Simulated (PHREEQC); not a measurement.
Consider water at 68 °C with 0.0016 mol/kgw CdCl2, 0.066 mol/kgw Na2SO4 and 0.031 mol/kgw FeSO4. Closed to the air; pH follows from the charge balance.

All values are PHREEQC results (ion-association model, wateq4f.dat), not measurements.

Give the saturation index SI = log(IAP/K) of Melanterite (FeSO4:7H2O), Halite (NaCl), CdOHCl (CdOHCl), Mirabilite (Na2SO4:10H2O), before anything precipitates. Which could form?

Melanterite -2.44; Halite -5.40; CdOHCl -3.66; Mirabilite -4.57. All of them are undersaturated. (pH 5.75.)

Away from 25 °C the constants follow the database's enthalpies or fits; those with neither stay at their 25 °C values.
